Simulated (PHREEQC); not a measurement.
Part of a PHREEQC output (ion-association model, phreeqc.dat) (species under 1e-09 mol/kgw left out):

```
Initial solution 1.

-----------------------------Solution composition------------------------------

	Elements           Molality       Moles

	Ca                2.420e-03   2.420e-03
	Cl                3.150e-02   3.150e-02  Charge balance
	Fe(3)             3.814e-03   3.814e-03
	K                 2.233e-02   2.233e-02
	Mg                3.309e-03   3.309e-03
	N(5)              2.784e-05   2.784e-05
	Na                9.089e-02   9.089e-02
	S(6)              4.939e-02   4.939e-02

----------------------------Description of solution----------------------------

                                       pH  =   4.050
                                       pe  =   8.700
    Specific Conductance (µS/cm,  50°C)  = 17480
                        Density (g/cm³)  =   0.99566
                               Volume (L)  =   1.01372
                        Activity of water  =   0.997
                 Ionic strength (mol/kgw)  =   1.570e-01
                       Mass of water (kg)  =   1.000e+00
                 Total alkalinity (eq/kg)  =  -1.815e-03
                       Temperature (°C)  =  50.00
                  Electrical balance (eq)  =  -5.541e-13
 Percent error, 100*(Cat-|An|)/(Cat+|An|)  =  -0.00
                               Iterations  =   9
                                  Total H  = 1.110190e+02
                                  Total O  = 5.571002e+01

----------------------------Distribution of species----------------------------

                                               Log       Log       Log    mole V
   Species          Molality    Activity  Molality  Activity     Gamma  cm³/mol

   H+              1.114e-04   8.913e-05    -3.953    -4.050    -0.097      0.00
   H2O             5.551e+01   9.967e-01     1.744    -0.001     0.000     18.23
Ca            2.420e-03
   Ca+2            1.370e-03   4.485e-04    -2.863    -3.348    -0.485    -17.15
   CaSO4           1.049e-03   1.088e-03    -2.979    -2.963     0.016      8.19
   CaHSO4+         1.301e-06   9.720e-07    -5.886    -6.012    -0.127     (0)
Cl            3.150e-02
   Cl-             3.150e-02   2.279e-02    -1.502    -1.642    -0.141     18.65
   FeCl+2          3.624e-06   1.118e-06    -5.441    -5.952    -0.511     (0)
   FeCl2+          7.351e-08   5.478e-08    -7.134    -7.261    -0.128     (0)
Fe(3)         3.814e-03
   Fe(OH)2+        2.593e-03   1.950e-03    -2.586    -2.710    -0.124     (0)
   FeOH+2          7.117e-04   2.196e-04    -3.148    -3.658    -0.511     (0)
   FeSO4+          2.200e-04   1.639e-04    -3.658    -3.785    -0.128     (0)
   Fe(SO4)2-       6.026e-05   4.503e-05    -4.220    -4.346    -0.127     (0)
   Fe2(OH)2+4      5.293e-05   5.002e-07    -4.276    -6.301    -2.025     (0)
   Fe3(OH)4+5      3.534e-05   2.426e-08    -4.452    -7.615    -3.163     (0)
   Fe(OH)3         7.406e-06   7.678e-06    -5.130    -5.115     0.016     (0)
   Fe+3            5.824e-06   7.820e-07    -5.235    -6.107    -0.872     (0)
   FeCl+2          3.624e-06   1.118e-06    -5.441    -5.952    -0.511     (0)
   FeHSO4+2        1.365e-07   4.257e-08    -6.865    -7.371    -0.506     (0)
   FeCl2+          7.351e-08   5.478e-08    -7.134    -7.261    -0.128     (0)
K             2.233e-02
   K+              2.002e-02   1.442e-02    -1.699    -1.841    -0.143      9.92
   KSO4-           2.311e-03   1.738e-03    -2.636    -2.760    -0.124     34.77
Mg            3.309e-03
   MgSO4           2.051e-03   2.127e-03    -2.688    -2.672     0.016      6.53
   Mg+2            1.258e-03   4.364e-04    -2.900    -3.360    -0.460    -21.76
N(5)          2.784e-05
   NO3-            2.784e-05   1.963e-05    -4.555    -4.707    -0.152     31.57
Na            9.089e-02
   Na+             8.523e-02   6.393e-02    -1.069    -1.194    -0.125     -0.08
   NaSO4-          5.659e-03   4.256e-03    -2.247    -2.371    -0.124     15.94
S(6)          4.939e-02
   SO4-2           3.773e-02   1.147e-02    -1.423    -1.940    -0.517     17.80
   NaSO4-          5.659e-03   4.256e-03    -2.247    -2.371    -0.124     15.94
   KSO4-           2.311e-03   1.738e-03    -2.636    -2.760    -0.124     34.77
   MgSO4           2.051e-03   2.127e-03    -2.688    -2.672     0.016      6.53
   CaSO4           1.049e-03   1.088e-03    -2.979    -2.963     0.016      8.19
   HSO4-           2.412e-04   1.802e-04    -3.618    -3.744    -0.127     41.68
   FeSO4+          2.200e-04   1.639e-04    -3.658    -3.785    -0.128     (0)
   Fe(SO4)2-       6.026e-05   4.503e-05    -4.220    -4.346    -0.127     (0)
   CaHSO4+         1.301e-06   9.720e-07    -5.886    -6.012    -0.127     (0)
   FeHSO4+2        1.365e-07   4.257e-08    -6.865    -7.371    -0.506     (0)

------------------------------Saturation indices-------------------------------

  Phase               SI** log IAP   log K(323 K,   1 atm)

  Fe(OH)3(a)        1.15      6.04    4.89  Fe(OH)3
  Goethite          7.86      6.04   -1.82  FeOOH
  Gypsum           -0.67     -5.29   -4.62  CaSO4:2H2O
  H2(g)           -25.61    -28.75   -3.14  H2
  H2O(g)           -0.92     -0.00    0.92  H2O
  Halite           -4.43     -2.84    1.59  NaCl
  Hematite         17.84     12.08   -5.76  Fe2O3
  Jarosite-K       11.23      0.25  -10.98  KFe3(SO4)2(OH)6
  O2(g)           -24.41    -27.44   -3.03  O2
  Sylvite          -4.50     -3.48    1.02  KCl

**For a gas, SI = log10(fugacity). Fugacity = pressure * phi / 1 atm.
  For ideal gases, phi = 1.
```

**Question.** What share of the Ca does its main species hold, and what mean charge does dissolved Ca carry?

**Answer.** Ca+2 holds 57 % of the Ca; over all its species the charge per Ca is 1.13.

This is a speciation only: nothing precipitates in the calculation. Examples of supersaturated solids here: Jarosite-K, Hematite (slow to form). Others may be too. At this temperature some constants are extrapolated from 25 °C, and those without enthalpy data are left unchanged. Rows of some solids may be left out of the saturation table. The printed conductance leaves out ions that have no diffusion coefficient in the database. Solids whose constants lack an enthalpy keep their 25 °C log K in the table.
